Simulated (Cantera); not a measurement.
Feed: 1 mol CH₃F, 0.062 mol HCl, 1.3 mol H₂, held at 1177 °C and 1.00 Torr.

Cantera equilibrium calculation (NASA polynomials, part measured and part estimated; ideal gas, pure solids and liquids). Equilibrium is a limit: real reactors are often held back by kinetics, nucleation or transport.

```csv
species,before,after
HF,0.297,0.892
H₂,0.684,0.0892
HCl,0.0184,0.0184
H,0.000214,7.74e-5
Cl,4.70e-6,1.30e-5
"C(graphite), mol",1.000,1.000
```
Gas species are given as mole fractions.

### Question
Which change was made?
(A) temperature from 1177 °C to 1927 °C
(B) CH₃F replaced by CHF₃
(C) temperature from 1177 °C to 3275 °C
(D) CH₃F replaced by C₂F₆

### Answer
B, CH₃F replaced by CHF₃
